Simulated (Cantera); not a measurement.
Standard-state values (1 bar) from the NASA 1993 polynomials, evaluated with Cantera. Values are per mole of reaction as written; species without (g) are pure solids or liquids, kept so even where they would boil at 1 bar. VN, VO: taken at fixed stoichiometry.

2 VO + NO2(g) + 3 H(g) → 2 VO2(g) + NH3(g), with ΔH° = -336.0 kJ and ΔS° = 60.4 J/K at 300 K.

Q: How far is the shortcut ΔG° ≈ ΔH°(300 K) − T·ΔS°(300 K) from the full temperature-dependent value at 1298, 1348, 1398, 1448, 1498, 1548, 1598, 1648, 1698 K?

A: 
```json
[
 {"T (K)": "1298", "shortcut (kJ)": "-414.4", "full (kJ)": "-353.6", "difference (kJ)": "-60.8", "difference in log10 K": "2.45"},
 {"T (K)": "1348", "shortcut (kJ)": "-417.4", "full (kJ)": "-351.6", "difference (kJ)": "-65.8", "difference in log10 K": "2.55"},
 {"T (K)": "1398", "shortcut (kJ)": "-420.4", "full (kJ)": "-349.5", "difference (kJ)": "-71.0", "difference in log10 K": "2.65"},
 {"T (K)": "1448", "shortcut (kJ)": "-423.5", "full (kJ)": "-347.2", "difference (kJ)": "-76.3", "difference in log10 K": "2.75"},
 {"T (K)": "1498", "shortcut (kJ)": "-426.5", "full (kJ)": "-344.8", "difference (kJ)": "-81.7", "difference in log10 K": "2.85"},
 {"T (K)": "1548", "shortcut (kJ)": "-429.5", "full (kJ)": "-342.3", "difference (kJ)": "-87.2", "difference in log10 K": "2.94"},
 {"T (K)": "1598", "shortcut (kJ)": "-432.5", "full (kJ)": "-339.6", "difference (kJ)": "-92.9", "difference in log10 K": "3.04"},
 {"T (K)": "1648", "shortcut (kJ)": "-435.6", "full (kJ)": "-336.8", "difference (kJ)": "-98.7", "difference in log10 K": "3.13"},
 {"T (K)": "1698", "shortcut (kJ)": "-438.6", "full (kJ)": "-334.0", "difference (kJ)": "-104.6", "difference in log10 K": "3.22"}
]
```
The shortcut ignores the heat-capacity change of the reaction.
